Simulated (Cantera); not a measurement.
**Thermodynamics of titanium nitride, carbide and oxide coatings, feed Ti(NMe2)4 + CH4**

Input: 1 mol Ti(NMe2)4, a varied amount of CH4, equilibrated at 977 °C and 70.0 Pa.

Cantera equilibrium calculation (NASA polynomials, part measured and part estimated; ideal gas, pure solids and liquids). Candidate condensed phases: C, C6H6, C7H8, C8H18, Ti, TiC, TiN; 93 gas species. The feed counts by its element totals alone. Mutual solubility and eutectic melting of coexisting phases are not modelled. TiN, TiC: taken at fixed stoichiometry. Condensed phases not in the tables: solid solutions among these carbides, nitrides and lower oxides. The numbers say what is thermodynamically allowed, not how fast it happens.

From 0.11 mol CH4 to 0.87 mol CH4 the condensed part is C(graphite) + TiN(s). From 1.1 mol CH4 to 1.4 mol CH4 the condensed part is C(graphite) + TiC(s) + TiN(s).

```tsv
n(CH4) (mol)	x H2	x N2	x HCN	x H	n C(graphite)	n TiN(s)	n TiC(s)
0.11	0.891	0.109	3.96e-5	1.72e-5	8.11	1.00	0
0.3	0.894	0.106	3.91e-5	1.73e-5	8.30	1.00	0
0.49	0.896	0.104	3.86e-5	1.73e-5	8.49	1.00	0
0.68	0.899	0.101	3.82e-5	1.73e-5	8.68	1.00	0
0.87	0.902	0.0984	3.78e-5	1.73e-5	8.87	1.00	0
1.1	0.903	0.0969	3.75e-5	1.74e-5	9.05	0.951	0.0493
1.3	0.903	0.0969	3.75e-5	1.74e-5	9.16	0.865	0.135
1.4	0.903	0.0969	3.75e-5	1.74e-5	9.22	0.822	0.178
```
x: gas mole fraction; n: condensed amount in mol.
